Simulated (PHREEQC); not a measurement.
Predominance of Mn at 25 °C: total Mn 3e-06 mol/kgw, in an inert sodium salt; pH is set by adding NaOH or an inert acid, and the ionic strength runs from 0.0010 to 0.14 mol/kgw over the map. No CO2 enters from the air. The second axis is pe, inside the stability field of water, with full redox equilibrium. Only these solids could form: Pyrochroite, Pyrolusite, Manganite, Hausmannite, Bixbyite.  Each point names the form that holds most of the Mn.

Computed with PHREEQC (ion-association model, wateq4f.dat).

Question: Which form predominates at each of these points? (1) pH 5, pe 5 (Eh 0.30 V); (2) pH 13, pe -2 (Eh -0.12 V); (3) pH 13, pe -10 (Eh -0.59 V); (4) pH 4, pe -2 (Eh -0.12 V); (5) pH 12, pe -2 (Eh -0.12 V); (6) pH 8, pe 11 (Eh 0.65 V); (7) pH 12, pe -7 (Eh -0.41 V).

Answer: (1) Mn+2; (2) Hausmannite (solid); (3) Pyrochroite (solid); (4) Mn+2; (5) Hausmannite (solid); (6) Pyrolusite (solid); (7) Pyrochroite (solid).

Phases and species missing from the database can't appear, and slow reactions may keep a real system off this map.
